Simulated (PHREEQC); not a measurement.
Predominance of As at 25 °C: total As 0.002 mol/kgw, in an inert sodium salt; pH is set by adding NaOH or an inert acid, and the ionic strength runs from 0.11 to 0.26 mol/kgw over the map. No CO2 enters from the air. The second axis is pe, inside the stability field of water, with full redox equilibrium. Solids allowed: Arsenolite, As_native. Others were left out.  Each point names the form that holds most of the As.

The numbers come from PHREEQC with the ion-association model, wateq4f.dat.

At pe = -4, how does the predominant form change with pH (grid from 5 to 13, step 1)?

As_native (solid) at pH 5 to 7; H3AsO3 (aq) at pH 8 to 9; HAsO4-2 at pH 10 to 11; AsO4-3 at pH 12 to 13.

At pe = 11, how does the predominant form change with pH (grid from 1 to 9, step 1)?

H3AsO4 (aq) at pH 1 to 2; H2AsO4- at pH 3 to 6; HAsO4-2 at pH 7 to 9.

Phases and species missing from the database can't appear, and slow reactions may keep a real system off this map.
